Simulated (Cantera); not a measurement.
An adiabatic, constant-volume homogeneous reactor starts with C2H4 : O2 : N2 = 1 : 1.88 : 7.05 (molar parts), at 1775 K and 100000 Pa. Integrator tolerance rtol = 1e-08.

Cantera simulation using GRI-Mech 3.0 (53 species, 325 reactions); the numbers are that mechanism's predictions, not measurements. GRI-Mech 3.0 was tuned for natural gas; its chemistry of ethylene as a main component is partial and can be far from experiment. Above 3000 K some thermodynamic fits are extrapolated.

### Question
What does this change do: pressure from 100000 Pa to 82000 Pa?

### Answer
| quantity | before | after |
|---|---|---|
| time of steepest temperature rise | 11.8 µs | 14.3 µs |
| temperature at 0.100 s | 3139 K | 3116 K |
| equilibrium temperature | 3139 K | 3116 K |
| x(C2H4) at 0.100 s | <1e-12 (gas-phase equilibrium <1e-12) | <1e-12 (gas-phase equilibrium <1e-12) |
| x(O2) at 0.100 s | 0.00439 (gas-phase equilibrium 0.00439) | 0.00458 (gas-phase equilibrium 0.00458) |
| x(C2H2) at 0.100 s | <1e-12 (gas-phase equilibrium <1e-12) | <1e-12 (gas-phase equilibrium <1e-12) |
| x(N2O) at 0.100 s | 5.13e-7 (gas-phase equilibrium 5.13e-7) | 4.59e-7 (gas-phase equilibrium 4.59e-7) |
| x(NO2) at 0.100 s | 7.80e-7 (gas-phase equilibrium 7.80e-7) | 7.25e-7 (gas-phase equilibrium 7.25e-7) |
| x(HCO) at 0.100 s | 8.26e-7 (gas-phase equilibrium 8.26e-7) | 7.13e-7 (gas-phase equilibrium 7.13e-7) |
| x(CH2O) at 0.100 s | 7.45e-9 (gas-phase equilibrium 7.45e-9) | 6.06e-9 (gas-phase equilibrium 6.06e-9) |

### Question
What does this change do: initial temperature 1775 to 1350 K?

### Answer
```csv
quantity,before,after
time of steepest temperature rise,11.8 µs,66.8 µs
temperature at 0.100 s,3139 K,3025 K
equilibrium temperature,3139 K,3025 K
x(C2H4) at 0.100 s,<1e-12 (gas-phase equilibrium <1e-12),<1e-12 (gas-phase equilibrium <1e-12)
x(O2) at 0.100 s,0.00439 (gas-phase equilibrium 0.00439),0.00242 (gas-phase equilibrium 0.00242)
x(C2H2) at 0.100 s,<1e-12 (gas-phase equilibrium <1e-12),<1e-12 (gas-phase equilibrium <1e-12)
x(N2O) at 0.100 s,5.13e-7 (gas-phase equilibrium 5.13e-7),3.77e-7 (gas-phase equilibrium 3.77e-7)
x(NO2) at 0.100 s,7.80e-7 (gas-phase equilibrium 7.80e-7),4.58e-7 (gas-phase equilibrium 4.58e-7)
x(HCO) at 0.100 s,8.26e-7 (gas-phase equilibrium 8.26e-7),7.24e-7 (gas-phase equilibrium 7.24e-7)
x(CH2O) at 0.100 s,7.45e-9 (gas-phase equilibrium 7.45e-9),8.98e-9 (gas-phase equilibrium 8.98e-9)
```

### Question
What does this change do: C2H4 1 to 1.9 parts?

### Answer
| quantity | before | after |
|---|---|---|
| time of steepest temperature rise | 11.8 µs | 11.2 µs |
| temperature at 0.100 s | 3139 K | 2871 K |
| equilibrium temperature | 3139 K | 2871 K |
| x(C2H4) at 0.100 s | <1e-12 (gas-phase equilibrium <1e-12) | 2.14e-9 (gas-phase equilibrium 2.14e-9) |
| x(O2) at 0.100 s | 0.00439 (gas-phase equilibrium 0.00439) | 7.67e-12 (gas-phase equilibrium 7.85e-12) |
| x(C2H2) at 0.100 s | <1e-12 (gas-phase equilibrium <1e-12) | 1.76e-5 (gas-phase equilibrium 1.76e-5) |
| x(N2O) at 0.100 s | 5.13e-7 (gas-phase equilibrium 5.13e-7) | 1.23e-11 (gas-phase equilibrium 1.25e-11) |
| x(NO2) at 0.100 s | 7.80e-7 (gas-phase equilibrium 7.80e-7) | <1e-12 (gas-phase equilibrium <1e-12) |
| x(HCO) at 0.100 s | 8.26e-7 (gas-phase equilibrium 8.26e-7) | 1.70e-6 (gas-phase equilibrium 1.70e-6) |
| x(CH2O) at 0.100 s | 7.45e-9 (gas-phase equilibrium 7.45e-9) | 5.37e-8 (gas-phase equilibrium 5.37e-8) |
